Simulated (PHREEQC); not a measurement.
Part of a PHREEQC output (ion-association model, phreeqc.dat) (species under 1e-09 mol/kgw left out):

```
Initial solution 1.

-----------------------------Solution composition------------------------------

	Elements           Molality       Moles

	Cu(2)             1.700e-04   1.700e-04
	K                 1.120e-03   1.120e-03
	S(6)              1.023e-02   1.023e-02

----------------------------Description of solution----------------------------

                                       pH  =   1.870      Charge balance
                                       pe  =   4.000
    Specific Conductance (µS/cm,   6°C)  = 3621
                        Density (g/cm³)  =   1.00076
                               Volume (L)  =   1.00030
                        Activity of water  =   1.000
                 Ionic strength (mol/kgw)  =   2.304e-02
                       Mass of water (kg)  =   1.000e+00
                 Total alkalinity (eq/kg)  =  -1.900e-02
                       Temperature (°C)  =   6.40
                  Electrical balance (eq)  =   1.714e-15
 Percent error, 100*(Cat-|An|)/(Cat+|An|)  =   0.00
                               Iterations  =  10
                                  Total H  = 1.110314e+02
                                  Total O  = 5.554714e+01

----------------------------Distribution of species----------------------------

                                               Log       Log       Log    mole V
   Species          Molality    Activity  Molality  Activity     Gamma  cm³/mol

   H+              1.520e-02   1.349e-02    -1.818    -1.870    -0.052      0.00
   H2O             5.551e+01   9.995e-01     1.744    -0.000     0.000     18.02
Cu(2)         1.700e-04
   Cu+2            1.233e-04   7.230e-05    -3.909    -4.141    -0.232    -26.31
   CuSO4           4.668e-05   4.693e-05    -4.331    -4.329     0.002      9.95
K             1.120e-03
   K+              1.100e-03   9.501e-04    -2.959    -3.022    -0.064      8.28
   KSO4-           1.974e-05   1.722e-05    -4.705    -4.764    -0.059     33.41
S(6)          1.023e-02
   SO4-2           6.365e-03   3.646e-03    -2.196    -2.438    -0.242     11.11
   HSO4-           3.798e-03   3.294e-03    -2.420    -2.482    -0.062     38.50
   CuSO4           4.668e-05   4.693e-05    -4.331    -4.329     0.002      9.95
   KSO4-           1.974e-05   1.722e-05    -4.705    -4.764    -0.059     33.41

------------------------------Saturation indices-------------------------------

  Phase               SI** log IAP   log K(279 K,   1 atm)

  H2(g)           -11.76    -14.80   -3.04  H2
  H2O(g)           -2.02     -0.00    2.02  H2O
  O2(g)           -66.44    -69.17   -2.73  O2

**For a gas, SI = log10(fugacity). Fugacity = pressure * phi / 1 atm.
  For ideal gases, phi = 1.
```

Problem. What share of the Cu does its main species hold, and what mean charge does dissolved Cu carry?

Solution. Cu+2 holds 73 % of the Cu; over all its species the charge per Cu is 1.45.

Precipitation was switched off in this run. Away from 25 °C the constants follow the database's enthalpies or fits; those with neither stay at their 25 °C values. Rows of some solids may be left out of the saturation table. The pe isn't typed and stays at its default of 4, so the indices of metals, sulfur and redox gases mean little. Solids whose constants lack an enthalpy keep their 25 °C log K in the table.
